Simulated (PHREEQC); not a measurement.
Part of a PHREEQC output (ion-association model, wateq4f.dat) (species under 1e-09 mol/kgw left out):

```
Initial solution 1.

-----------------------------Solution composition------------------------------

	Elements           Molality       Moles

	Ba                2.800e-02   2.800e-02
	Cl                5.600e-02   5.600e-02
	F                 4.000e-02   4.000e-02
	Na                4.000e-02   4.000e-02

----------------------------Description of solution----------------------------

                                       pH  =   7.845      Charge balance
                                       pe  =   4.000
                        Activity of water  =   0.997
                 Ionic strength (mol/kgw)  =   1.235e-01
                       Mass of water (kg)  =   1.000e+00
                 Total alkalinity (eq/kg)  =  -1.083e-11
                       Temperature (°C)  =  20.00
                  Electrical balance (eq)  =  -2.764e-10
 Percent error, 100*(Cat-|An|)/(Cat+|An|)  =  -0.00
                               Iterations  =   4
                                  Total H  = 1.110124e+02
                                  Total O  = 5.550622e+01

----------------------------Distribution of species----------------------------

                                               Log       Log       Log    mole V
   Species          Molality    Activity  Molality  Activity     Gamma  cm³/mol

   OH-             6.338e-07   4.735e-07    -6.198    -6.325    -0.127     (0)
   H+              1.748e-08   1.430e-08    -7.757    -7.845    -0.087      0.00
   H2O             5.551e+01   9.972e-01     1.744    -0.001     0.000     18.05
Ba            2.800e-02
   Ba+2            2.800e-02   9.908e-03    -1.553    -2.004    -0.451     (0)
   BaOH+           3.036e-08   2.341e-08    -7.518    -7.631    -0.113     (0)
Cl            5.600e-02
   Cl-             5.600e-02   4.201e-02    -1.252    -1.377    -0.125     (0)
F             4.000e-02
   F-              3.950e-02   2.950e-02    -1.403    -1.530    -0.127     (0)
   NaF             5.031e-04   5.176e-04    -3.298    -3.286     0.012     (0)
   HF              5.626e-07   5.788e-07    -6.250    -6.237     0.012     (0)
   HF2-            8.412e-08   6.283e-08    -7.075    -7.202    -0.127     (0)
Na            4.000e-02
   Na+             3.950e-02   3.049e-02    -1.403    -1.516    -0.112     (0)
   NaF             5.031e-04   5.176e-04    -3.298    -3.286     0.012     (0)

------------------------------Saturation indices-------------------------------

  Phase               SI** log IAP   log K(293 K,   1 atm)

  BaF2              0.71     -5.06   -5.77  BaF2
  H2(g)           -23.69    -26.82   -3.13  H2
  H2O(g)           -1.64     -0.00    1.64  H2O
  Halite           -4.46     -2.89    1.57  NaCl
  O2(g)           -37.53    -40.39   -2.85  O2

**For a gas, SI = log10(fugacity). Fugacity = pressure * phi / 1 atm.
  For ideal gases, phi = 1.
```

**Question.** What share of the F does its main species hold, and what mean charge does dissolved F carry?

**Answer.** F- holds 99 % of the F; over all its species the charge per F is -0.99.

No solid was allowed to form. Examples of supersaturated solids here: BaF2. Others may be too. Complexes and solids missing from the database can't appear. Rows of some solids may be left out of the saturation table. The pe isn't typed and stays at its default of 4, so the indices of metals, sulfur and redox gases mean little.
